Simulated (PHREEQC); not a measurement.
PHREEQC input (Pitzer model, pitzer.dat):

```
SOLUTION 1
  temp 25
  units mmol/kgw
  pH 7 charge
  Cl 1.5
  Na 1.5
END
```

Output (species under 1e-08 mol/kgw left out):

```
Initial solution 1.

-----------------------------Solution composition------------------------------

	Elements           Molality       Moles

	Cl                1.500e-03   1.500e-03
	Na                1.500e-03   1.500e-03

----------------------------Description of solution----------------------------

                                       pH  =   6.997      Charge balance
                                       pe  =   4.000
    Specific Conductance (µS/cm,  25°C)  = 183
                        Density (g/cm³)  =   0.99711
                               Volume (L)  =   1.00299
                        Activity of water  =   1.000
                 Ionic strength (mol/kgw)  =   1.500e-03
                       Mass of water (kg)  =   1.000e+00
                 Total alkalinity (eq/kg)  =  -1.029e-19
                       Temperature (°C)  =  25.00
                  Electrical balance (eq)  =  -2.167e-14
 Percent error, 100*(Cat-|An|)/(Cat+|An|)  =  -0.00
                               Iterations  =   3
                         Gamma iterations  =   2
                      Osmotic coefficient  =   0.98601
                         Density of water  =   0.99704
                                  Total H  = 1.110124e+02
                                  Total O  = 5.550622e+01

----------------------------Distribution of species----------------------------

                                                    MacInnes  MacInnes
                                MacInnes       Log       Log       Log    mole V
   Species          Molality    Activity  Molality  Activity     Gamma  cm³/mol

   H+              1.050e-07   1.007e-07    -6.979    -6.997    -0.018      0.00
   OH-             1.050e-07   1.005e-07    -6.979    -6.998    -0.019     -4.10
   H2O             5.551e+01   9.999e-01     1.744    -0.000     0.000     18.07
Cl            1.500e-03
   Cl-             1.500e-03   1.436e-03    -2.824    -2.843    -0.019     18.08
Na            1.500e-03
   Na+             1.500e-03   1.437e-03    -2.824    -2.843    -0.019     -1.47

------------------------------Saturation indices-------------------------------

  Phase               SI** log IAP   log K(298 K,   1 atm)

  H2O(g)           -1.50     -0.00    1.50  H2O
  Halite           -7.27     -5.69    1.58  NaCl

**For a gas, SI = log10(fugacity). Fugacity = pressure * phi / 1 atm.
  For ideal gases, phi = 1.
```

Precipitation was switched off in this run. Species that the database lacks are ignored. Rows of some solids may be left out of the saturation table. The pe isn't typed and stays at its default of 4, so the indices of metals, sulfur and redox gases mean little.
